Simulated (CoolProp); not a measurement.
A single-stage vapour-compression cycle with the fluid: evaporating at 291.15 K (dew point), condensing at 328.15 K (bubble point), superheat 10 K, subcooling 0 K, compressor efficiency 0.7, no pressure losses. The same conditions are run with several fluids, on thermodynamics alone (safety and materials aside).

The numbers come from the reference Helmholtz-energy equation of state of each fluid (R410A: Lemmon 2003; acetone: Lemmon 2006; carbonyl sulfide: Lemmon 2006; R141b: Lemmon 2006; n-perfluorohexane: Gao 2022; R1233zd(E): Akasaka 2022) in CoolProp. Blends and air are pseudo-pure fits.

```csv
fluid,cooling COP,pressure ratio,discharge temperature (K),refrigerating effect (kJ/kg),volumetric capacity (kJ/m³)
R410A,3.77,2.52,361.4,141,6970
acetone,…,4.33,371.3,474,252
carbonyl sulfide,4.39,2.35,…,…,6150
R141b,…,3.54,353.6,194,558
n-perfluorohexane,4.20,4.39,328.1,63.6,187
R1233zd(E),4.77,…,345.8,157,859
```

Q: Some entries are withheld; supply them.

A: 
- acetone, cooling COP: 4.97
- carbonyl sulfide, discharge temperature (K): 377.9
- carbonyl sulfide, refrigerating effect (kJ/kg): 208
- R141b, cooling COP: 4.90
- R1233zd(E), pressure ratio: 3.37

The compression ends wet for: n-perfluorohexane.
